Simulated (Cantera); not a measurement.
Dilute partial oxidation

An isothermal, constant-pressure homogeneous reactor starts with C₂H₄ : O₂ : N₂ = 0.0053 : 0.011 : 1 (molar parts), equivalence ratio 1.4, at 1150 K and 9.87 atm.

Computed with Cantera and GRI-Mech 3.0 (53 species, 325 reactions). GRI-Mech 3.0 was tuned for natural gas; its chemistry of ethylene as a main component is partial and can be far from experiment.

| t (s) | x C₂H₄ | x O₂ | x OH | x N₂O | x CO | x H₂O |
|---|---|---|---|---|---|---|
| 5.00e-5 | 0.00521 | 0.0108 | <1e-12 | <1e-12 | <1e-12 | <1e-12 |
| 0.000187 | 0.00521 | 0.0108 | <1e-12 | <1e-12 | 4.13e-12 | 1.17e-12 |
| 0.000699 | 0.00521 | 0.0108 | <1e-12 | <1e-12 | 2.93e-11 | 8.98e-12 |
| 0.00261 | 0.00521 | 0.0108 | <1e-12 | <1e-12 | 7.48e-10 | 2.52e-10 |
| 0.00978 | 0.000833 | 0.00335 | 6.73e-7 | 2.07e-8 | 0.00695 | 0.00607 |
| 0.0366 | 7.58e-5 | 0.000679 | 4.99e-8 | 4.95e-8 | 0.00794 | 0.00822 |
| 0.137 | 2.14e-5 | 0.000156 | 5.75e-9 | 5.37e-8 | 0.00762 | 0.00855 |
| 0.511 | 1.25e-5 | 3.55e-5 | 9.22e-10 | 3.66e-8 | 0.00744 | 0.00855 |
| 1.91 | 9.09e-6 | 8.10e-6 | 2.07e-10 | 1.12e-8 | 0.00732 | 0.00848 |
| 7.15 | 7.63e-6 | 1.69e-6 | 5.85e-11 | 2.37e-10 | 0.00723 | 0.00840 |
| 26.7 | 7.13e-6 | 1.79e-7 | 2.73e-11 | 1.36e-12 | 0.00711 | 0.00828 |
| 100 | 7.47e-6 | 3.11e-10 | 2.40e-11 | <1e-12 | 0.00682 | 0.00800 |
x: mole fraction; the columns are a selection and need not sum to one.

Equilibrium at this temperature and pressure: C₂H₄ <1e-12, O₂ <1e-12, OH 1.23e-11, N₂O <1e-12, CO 0.00502, H₂O 0.00580 (gas phase only).
